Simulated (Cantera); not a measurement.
An isothermal, constant-pressure homogeneous reactor starts with C₂H₆ : O₂ : N₂ = 0.0073 : 0.024 : 1 (molar parts), at 1373 K and 1.00 bar.

Computed with Cantera and GRI-Mech 3.0 (53 species, 325 reactions). The temperature is held fixed by assumption; the heat of reaction is taken as removed at once.

One state of this run: x C₂H₆ = <1e-12; x O₂ = 6.86e-8; x NO = 5.86e-6; x H = 5.77e-6; x CH₃ = <1e-12; x CO = 0.00169; x HCO = 2.72e-11. x: mole fraction; the columns are a selection and need not sum to one.

Problem. Which value of t (s) does it belong to?
A. 7.00e-5
B. 1.23
C. 0.0186
D. 0.304

Solution. D, 0.304
